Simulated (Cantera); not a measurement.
An isothermal, constant-pressure homogeneous reactor starts with 21.7 % CH4, 78.3 % H2O, at 2150 K and 0.109 atm.

Computed with Cantera and GRI-Mech 3.0 (53 species, 325 reactions).

x: mole fraction; the columns are a selection and need not sum to one.

```tsv
t (s)	x CH4	x H2O	x H2	x CH3	x CH2O	x H2O2
0.000200	0.0717	0.680	0.173	0.0141	0.000391	9.39e-10
0.000570	[?]	[?]	[?]	[?]	[?]	9.34e-10
0.00162	[?]	[?]	[?]	[?]	[?]	8.16e-10
0.00462	0.00484	0.439	0.416	0.00119	1.94e-5	5.04e-10
0.0132	0.000925	0.379	0.465	0.000224	2.85e-6	3.74e-10
0.0375	7.89e-8	0.371	0.470	2.35e-8	3.12e-9	5.27e-10
0.107	7.49e-12	0.371	0.469	2.66e-12	2.72e-9	7.09e-10
0.304	7.37e-12	0.371	0.469	2.65e-12	2.71e-9	7.23e-10
0.866	7.37e-12	0.371	0.469	2.65e-12	2.71e-9	7.23e-10
2.47	7.37e-12	0.371	0.469	2.65e-12	2.71e-9	7.23e-10
7.02	7.37e-12	0.371	0.469	2.65e-12	2.71e-9	7.23e-10
20.0	7.37e-12	0.371	0.469	2.65e-12	2.71e-9	7.23e-10
```

Q: Complete the blanks.

A: 
- 0.000570, x CH4: 0.0209
- 0.000570, x H2O: 0.609
- 0.000570, x H2: 0.271
- 0.000570, x CH3: 0.00492
- 0.000570, x CH2O: 0.000127
- 0.00162, x CH4: 0.00810
- 0.00162, x H2O: 0.533
- 0.00162, x H2: 0.341
- 0.00162, x CH3: 0.00212
- 0.00162, x CH2O: 4.92e-5
